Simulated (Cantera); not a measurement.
A closed system holds: 1 mol C2H6, 0.58 mol O2, 4.5 mol N2, held at 1.33 mbar.

These are equilibrium values from Cantera (NASA tables, ideal gas, pure condensed phases), not measurements of a reactor. Candidate condensed phases: C, C6H6, C7H8, C8H18, H2O; 136 gas species. Equilibrium is a limit: real reactors are often held back by kinetics, nucleation or transport.

**Question.** At 2200 K, list the 5 most abundant gas species with their mole fractions, and the condensed phases.

**Answer.** N2 0.492, H2 0.284, CO 0.128, H 0.0822, HCN 0.0113. Condensed: C(graphite).
